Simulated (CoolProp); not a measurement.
A single-stage vapour-compression cycle with the fluid: evaporating at 228.15 K (dew point), condensing at 293.15 K (bubble point), superheat 10 K, subcooling 0 K, compressor efficiency 0.9, no pressure losses. The same conditions are run with several fluids, on thermodynamics alone (safety and materials aside).

Values from CoolProp's reference Helmholtz-energy equation of state of each fluid (R1123: Akasaka 2020; R236FA: Pan 2012; ethane: Bücker 2006; R125: Lemmon 2005; nitrous oxide: Lemmon 2006; R13: Platzer 1990). The equations of Platzer and Polt are older, rougher fits.

| fluid | cooling COP | pressure ratio | discharge temperature (K) | refrigerating effect (kJ/kg) | volumetric capacity (kJ/m³) |
|---|---|---|---|---|---|
| R1123 | 2.11 | 8.56 | 330.2 | 128 | (withheld) |
| R236FA | 2.29 | 21.4 | 305.4 | 110 | 91.7 |
| ethane | 1.75 | 5.73 | 339.1 | 223 | (withheld) |
| R125 | (withheld) | 10.2 | 311.8 | (withheld) | 671 |
| nitrous oxide | (withheld) | 6.45 | 377.2 | (withheld) | (withheld) |
| R13 | 1.57 | 6.31 | 325.4 | 58.2 | 1730 |

### Question
Fill in the missing entries.

### Answer

- R1123, volumetric capacity (kJ/m³): 1220
- ethane, volumetric capacity (kJ/m³): 2490
- R125, cooling COP: 2.07
- R125, refrigerating effect (kJ/kg): 90.3
- nitrous oxide, cooling COP: 1.85
- nitrous oxide, refrigerating effect (kJ/kg): 191
- nitrous oxide, volumetric capacity (kJ/m³): 3670
